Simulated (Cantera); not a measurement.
A Cantera script and what it prints.

```python
import numpy as np
import cantera as ct

gas_names = """
    O2 S2
""".split()
cond_names = """
    Fe(L) FeO(L) FeS(L) Fe2O3(s) Fe3O4(s)
""".split()


def load(file, names, dense=False):
    # The tables refer to 1 bar. Condensed volumes are neglected.
    table = {s.name: s for s in ct.Species.list_from_file(file)}
    out = []
    for n in names:
        d = dict(table[n].input_data)
        d["thermo"] = dict(d["thermo"], **{"reference-pressure": 1e5})
        if dense:
            d["equation-of-state"] = {"model": "constant-volume", "density": "1e6 g/cm^3"}
        out.append(ct.Species.from_dict(d))
    return out


species = {s.name: s for s in load("nasa_gas.yaml", gas_names) + load("nasa_condensed.yaml", cond_names)}
T = 1825
g = {n: (s.thermo.h(T) - T * s.thermo.s(T)) / (ct.gas_constant * T * np.log(10)) for n, s in species.items()}
valid = cond_names  # the entries whose range holds T


def stable(la, lb):
    # potentials (over RT ln 10) of the two non-metals from log10 p(O2) and log10 p(S2) in bar
    mu = {}
    mu["O"] = (g["O2"] + la) / 2
    mu["S"] = (g["S2"] + lb) / 2
    cost = {}
    for n in valid:
        c = species[n].composition
        cost[n] = (g[n] - sum(c.get(e, 0) * m for e, m in mu.items())) / c["Fe"]
    return min(cost, key=cost.get)


results = []
for lb in [0, -1.5, -3, -4.5, -6, -7.5, -9, -10.5, -12]:
    row = [stable(la, lb) for la in [-15, -14.2, -13.4, -12.6, -11.8, -11, -10.2, -9.4, -8.6, -7.8, -7, -6.2, -5.4, -4.6, -3.8, -3, -2.2, -1.4, -0.6, 0.2, 1]]
    results.append(row)
    print(f"{lb:6.1f}  " + " ".join(f"{valid.index(n):x}" for n in row))
print("key: " + ", ".join(f"{i:x} {n}" for i, n in enumerate(valid)))
```

It prints:

```
   0.0  2 2 2 2 2 2 2 2 2 2 2 2 1 1 4 4 4 4 4 4 3
  -1.5  2 2 2 2 2 2 2 2 2 2 1 1 1 1 4 4 4 4 4 4 3
  -3.0  2 2 2 2 2 2 2 2 1 1 1 1 1 1 4 4 4 4 4 4 3
  -4.5  0 0 0 0 0 0 0 0 1 1 1 1 1 1 4 4 4 4 4 4 3
  -6.0  0 0 0 0 0 0 0 0 1 1 1 1 1 1 4 4 4 4 4 4 3
  -7.5  0 0 0 0 0 0 0 0 1 1 1 1 1 1 4 4 4 4 4 4 3
  -9.0  0 0 0 0 0 0 0 0 1 1 1 1 1 1 4 4 4 4 4 4 3
 -10.5  0 0 0 0 0 0 0 0 1 1 1 1 1 1 4 4 4 4 4 4 3
 -12.0  0 0 0 0 0 0 0 0 1 1 1 1 1 1 4 4 4 4 4 4 3
key: 0 Fe(L), 1 FeO(L), 2 FeS(L), 3 Fe2O3(s), 4 Fe3O4(s)
```

Cantera with NASA thermochemical tables; ideal gases at 1 bar, condensed phases pure. FeO, FeS: taken at fixed stoichiometry. Part of the grid cannot be reached: there another gas would pass 10 bar, or a non-metal would condense.
